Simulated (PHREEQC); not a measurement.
Part of a PHREEQC output (ion-association model, wateq4f.dat) (species under 1e-09 mol/kgw left out):

```
Initial solution 1.

-----------------------------Solution composition------------------------------

	Elements           Molality       Moles

	F                 2.940e-01   2.940e-01
	Na                5.400e-02   5.400e-02
	P                 7.700e-04   7.700e-04

----------------------------Description of solution----------------------------

                                       pH  =   2.534      Charge balance
                                       pe  =   4.000
                        Activity of water  =   0.995
                 Ionic strength (mol/kgw)  =   5.670e-02
                       Mass of water (kg)  =   1.000e+00
                 Total alkalinity (eq/kg)  =  -2.408e-01
                       Temperature (°C)  =  25.00
                  Electrical balance (eq)  =   1.292e-14
 Percent error, 100*(Cat-|An|)/(Cat+|An|)  =   0.00
                               Iterations  =   9
                                  Total H  = 1.112547e+02
                                  Total O  = 5.550930e+01

----------------------------Distribution of species----------------------------

                                               Log       Log       Log    mole V
   Species          Molality    Activity  Molality  Activity     Gamma  cm³/mol

   H+              3.443e-03   2.922e-03    -2.463    -2.534    -0.071      0.00
   H2O             5.551e+01   9.951e-01     1.744    -0.002     0.000     18.07
F             2.940e-01
   HF              1.296e-01   1.313e-01    -0.887    -0.882     0.006     (0)
   H2F2            4.435e-02   4.494e-02    -1.353    -1.347     0.006     (0)
   F-              3.733e-02   2.997e-02    -1.428    -1.523    -0.095     (0)
   HF2-            1.881e-02   1.510e-02    -1.726    -1.821    -0.095     (0)
   NaF             7.398e-04   7.496e-04    -3.131    -3.125     0.006     (0)
Na            5.400e-02
   Na+             5.326e-02   4.347e-02    -1.274    -1.362    -0.088     (0)
   NaF             7.398e-04   7.496e-04    -3.131    -3.125     0.006     (0)
   NaHPO4-         1.028e-09   8.446e-10    -8.988    -9.073    -0.085     (0)
P             7.700e-04
   H2PO4-          5.709e-04   4.690e-04    -3.243    -3.329    -0.085     (0)
   H3PO4           1.991e-04   2.017e-04    -3.701    -3.695     0.006     (0)
   HPO4-2          2.227e-08   9.966e-09    -7.652    -8.002    -0.349     (0)
   NaHPO4-         1.028e-09   8.446e-10    -8.988    -9.073    -0.085     (0)

------------------------------Saturation indices-------------------------------

  Phase               SI** log IAP   log K(298 K,   1 atm)

  H2(g)           -13.07    -16.22   -3.15  H2
  H2O(g)           -1.51     -0.00    1.51  H2O
  O2(g)           -57.05    -59.95   -2.89  O2

**For a gas, SI = log10(fugacity). Fugacity = pressure * phi / 1 atm.
  For ideal gases, phi = 1.
```

Q: What share of the Na does its main species hold, and what mean charge does dissolved Na carry?

A: Na+ holds 99 % of the Na; over all its species the charge per Na is 0.99.

No solid was allowed to form. Complexes and solids missing from the database can't appear. wateq4f.dat counts part of the HF as a dimer, H2F2, which phreeqc.dat doesn't know; its constant is uncertain. H3PO4, which wateq4f.dat lacks, is added to it with the constant of phreeqc.dat. Rows of some solids may be left out of the saturation table. The pe isn't typed and stays at its default of 4, so the indices of metals, sulfur and redox gases mean little.
